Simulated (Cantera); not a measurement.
Standard-state values (1 bar) from the NASA 1993 polynomials, evaluated with Cantera. Values are per mole of reaction as written; species without (g) are pure solids or liquids, kept so even where they would boil at 1 bar.

2 Al(g) + N₂O(g) → Al₂O(g) + 2 N(g)

```csv
T (K),ΔH° (kJ),ΔS° (J/K),ΔG° (kJ),log10 K
850,64.5,20.5,47.1,-2.89
875,64.7,20.7,46.6,-2.78
900,64.9,20.9,46.0,-2.67
925,___,___,___,___
950,65.2,21.3,45.0,-2.47
975,65.3,21.4,44.5,-2.38
1000,___,___,___,___
1025,65.6,21.7,43.4,-2.21
```

### Question
What belongs in the gaps?

### Answer

- 925, ΔH° (kJ): 65.0
- 925, ΔS° (J/K): 21.1
- 925, ΔG° (kJ): 45.5
- 925, log10 K: -2.57
- 1000, ΔH° (kJ): 65.5
- 1000, ΔS° (J/K): 21.5
- 1000, ΔG° (kJ): 43.9
- 1000, log10 K: -2.29
